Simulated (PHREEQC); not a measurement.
Model water analysis in mg/kgw, 75 °C, pH 6.65, pe -1.5:

```
constituent         mg/kgw
------------------  ------
Na                   13100
K                      132
Ca                     399
Mg                     512
Cl                   18600
S(6) as SO4           7010
Alkalinity as HCO3    89.6
Ba                    2.75
Fe(2)                 3.83
```

Valence states are taken as typed.

Equilibrium calculation in PHREEQC: ion-association model, phreeqc.dat.

This is a speciation only: nothing precipitates in the calculation.

Order these Ca species by the share of Ca that they hold, largest first: CaHCO3+, CaSO4, Ca+2.

Ca+2 (78 %), CaSO4 (21 %), CaHCO3+ (0.36 %)

The pH is 6.65 and the ionic strength 0.663 mol/kgw. Examples of supersaturated solids here: Barite. Others may be too. At this temperature some constants are extrapolated from 25 °C, and those without enthalpy data are left unchanged.
